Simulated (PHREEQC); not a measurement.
PHREEQC input (ion-association model, wateq4f.dat):

```
SOLUTION 1
  temp 25
  units mmol/kgw
  pH 7 charge
  Br 1.7
END
```

Output:

```
Initial solution 1.

-----------------------------Solution composition------------------------------

	Elements           Molality       Moles

	Br                1.700e-03   1.700e-03

----------------------------Description of solution----------------------------

                                       pH  =   2.788      Charge balance
                                       pe  =   4.000
                        Activity of water  =   1.000
                 Ionic strength (mol/kgw)  =   1.700e-03
                       Mass of water (kg)  =   1.000e+00
                 Total alkalinity (eq/kg)  =  -1.700e-03
                       Temperature (°C)  =  25.00
                  Electrical balance (eq)  =   4.202e-12
 Percent error, 100*(Cat-|An|)/(Cat+|An|)  =   0.00
                               Iterations  =   6
                                  Total H  = 1.110141e+02
                                  Total O  = 5.550622e+01

----------------------------Distribution of species----------------------------

                                               Log       Log       Log    mole V
   Species          Molality    Activity  Molality  Activity     Gamma  cm³/mol

   H+              1.700e-03   1.628e-03    -2.770    -2.788    -0.019      0.00
   OH-             6.439e-12   6.148e-12   -11.191   -11.211    -0.020     (0)
   H2O             5.551e+01   9.999e-01     1.744    -0.000     0.000     18.07
Br            1.700e-03
   Br-             1.700e-03   1.624e-03    -2.770    -2.789    -0.020     (0)
H(0)          3.752e-17
   H2              1.876e-17   1.877e-17   -16.727   -16.727     0.000     (0)
O(0)          0.000e+00
   O2              0.000e+00   0.000e+00   -58.927   -58.927     0.000     (0)

------------------------------Saturation indices-------------------------------

  Phase               SI** log IAP   log K(298 K,   1 atm)

  H2(g)           -13.58    -16.73   -3.15  H2
  H2O(g)           -1.51     -0.00    1.51  H2O
  O2(g)           -56.03    -58.93   -2.89  O2

**For a gas, SI = log10(fugacity). Fugacity = pressure * phi / 1 atm.
  For ideal gases, phi = 1.
```

No solid was allowed to form. Rows of some solids may be left out of the saturation table. The pe isn't typed and stays at its default of 4, so the indices of metals, sulfur and redox gases mean little.
